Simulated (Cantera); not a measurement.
Mixture: 11.2 % C₂H₄, 18.7 % O₂, 70.1 % N₂, equivalence ratio 1.8, at 890000 Pa, adiabatic and at constant pressure. Ignition delay is the time to a rise of 400 K.

Cantera simulation using GRI-Mech 3.0 (53 species, 325 reactions); the numbers are that mechanism's predictions, not measurements. GRI-Mech 3.0 was tuned for natural gas; its chemistry of ethylene as a main component is partial and can be far from experiment.

Predict: delay at 1000 K; delay at 1200 K; delay at 1400 K; delay at 1600 K; apparent activation energy between 1500 and 1700 K.


- delay at 1000 K: 81.7 ms
- delay at 1200 K: 0.924 ms
- delay at 1400 K: 14.9 µs
- delay at 1600 K: 2.87 µs
- apparent activation energy between 1500 and 1700 K: 110 kJ/mol
